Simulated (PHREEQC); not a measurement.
Synthetic water in mmol/kgw, 20 °C, pH 6.97:

```tsv
constituent	mmol/kgw
Na	82.3
K	47.7
Ca	18
Mg	5.4
Cl	162
S(6)	10
Alkalinity (meq/kgw)	0.176
B	2.65
Sr	0.778
Br	0.0234
```

Valence states are taken as typed.

The numbers come from PHREEQC with the Pitzer model, pitzer.dat.

This is a speciation only: nothing precipitates in the calculation.

Problem. What specific conductance does the model give?

Solution. specific conductance 16400 µS/cm.

Problem. In which forms is C present?

Solution. HCO3- 84 %, CO2 16 % of the C.

The solution is supersaturated, for example in Celestite, so a real one may precipitate; this is no full list.
